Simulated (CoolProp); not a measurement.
A single-stage vapour-compression cycle with the fluid: evaporating at 222.15 K (dew point), condensing at 279.15 K (bubble point), superheat 10 K, subcooling 8 K, compressor efficiency 0.65, no pressure losses. The same conditions are run with several fluids, on thermodynamics alone (safety and materials aside).

Values from CoolProp's reference Helmholtz-energy equation of state of each fluid (1-butene: Lemmon 2005; nitrous oxide: Lemmon 2006; R142b: Lemmon 2006; R125: Lemmon 2005; ammonia: Gao 2020; R1234yf: Lemmon 2022).

| fluid | cooling COP | pressure ratio | discharge temperature (K) | refrigerating effect (kJ/kg) | volumetric capacity (kJ/m³) |
|---|---|---|---|---|---|
| 1-butene | 2.17 | 13.6 | 341.2 | 342 | 118 |
| nitrous oxide | 1.83 | 5.83 | 392.8 | 242 | 3730 |
| R142b | 2.16 | 14.2 | 345.1 | 194 | 129 |
| R125 | 2.01 | 9.21 | 317.2 | 115 | 649 |
| ammonia | 1.95 | 13.9 | 513.6 | 1220 | 419 |
| R1234yf | 2.09 | 10.9 | 316.7 | 139 | 295 |
